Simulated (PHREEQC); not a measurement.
PHREEQC input (ion-association model, phreeqc.dat):

```
SOLUTION 1
  temp 25
  units mol/kgw
  pH 7 charge
  S(6) 0.021
  Na 0.021
  K 0.0013
  Cl 6.4e-05
  Sr 3.2e-05
END
```

Output (species under 1e-10 mol/kgw left out):

```
Initial solution 1.

-----------------------------Solution composition------------------------------

	Elements           Molality       Moles

	Cl                6.400e-05   6.400e-05
	K                 1.300e-03   1.300e-03
	Na                2.100e-02   2.100e-02
	S(6)              2.100e-02   2.100e-02
	Sr                3.200e-05   3.200e-05

----------------------------Description of solution----------------------------

                                       pH  =   1.980      Charge balance
                                       pe  =   4.000
    Specific Conductance (µS/cm,  25°C)  = 6628
                        Density (g/cm³)  =   0.99912
                               Volume (L)  =   1.00346
                        Activity of water  =   0.999
                 Ionic strength (mol/kgw)  =   4.678e-02
                       Mass of water (kg)  =   1.000e+00
                 Total alkalinity (eq/kg)  =  -1.970e-02
                       Temperature (°C)  =  25.00
                  Electrical balance (eq)  =   3.194e-11
 Percent error, 100*(Cat-|An|)/(Cat+|An|)  =   0.00
                               Iterations  =   9
                                  Total H  = 1.110321e+02
                                  Total O  = 5.559022e+01

----------------------------Distribution of species----------------------------

                                               Log       Log       Log    mole V
   Species          Molality    Activity  Molality  Activity     Gamma  cm³/mol

   H+              1.223e-02   1.048e-02    -1.912    -1.980    -0.067      0.00
   H2O             5.551e+01   9.991e-01     1.744    -0.000     0.000     18.07
Cl            6.400e-05
   Cl-             6.400e-05   5.239e-05    -4.194    -4.281    -0.087     18.25
K             1.300e-03
   K+              1.248e-03   1.020e-03    -2.904    -2.991    -0.088      9.16
   KSO4-           5.207e-05   4.334e-05    -4.283    -4.363    -0.080     34.28
Na            2.100e-02
   Na+             2.038e-02   1.689e-02    -1.691    -1.772    -0.082     -1.22
   NaSO4-          6.151e-04   5.119e-04    -3.211    -3.291    -0.080     15.38
S(6)          2.100e-02
   SO4-2           1.285e-02   6.048e-03    -1.891    -2.218    -0.327     15.21
   HSO4-           7.467e-03   6.160e-03    -2.127    -2.210    -0.084     40.45
   NaSO4-          6.151e-04   5.119e-04    -3.211    -3.291    -0.080     15.38
   KSO4-           5.207e-05   4.334e-05    -4.283    -4.363    -0.080     34.28
   SrSO4           1.154e-05   1.167e-05    -4.938    -4.933     0.005     24.24
Sr            3.200e-05
   Sr+2            2.046e-05   9.893e-06    -4.689    -5.005    -0.316    -17.31
   SrSO4           1.154e-05   1.167e-05    -4.938    -4.933     0.005     24.24

------------------------------Saturation indices-------------------------------

  Phase               SI** log IAP   log K(298 K,   1 atm)

  Celestite        -0.57     -7.22   -6.66  SrSO4
  H2(g)           -12.01    -15.11   -3.10  H2
  H2O(g)           -1.50     -0.00    1.50  H2O
  Halite           -7.62     -6.05    1.57  NaCl
  O2(g)           -59.27    -62.16   -2.89  O2
  Sylvite          -8.17     -7.27    0.90  KCl

**For a gas, SI = log10(fugacity). Fugacity = pressure * phi / 1 atm.
  For ideal gases, phi = 1.
```

Precipitation was switched off in this run. Complexes and solids missing from the database can't appear. Rows of some solids may be left out of the saturation table. The pe isn't typed and stays at its default of 4, so the indices of metals, sulfur and redox gases mean little.
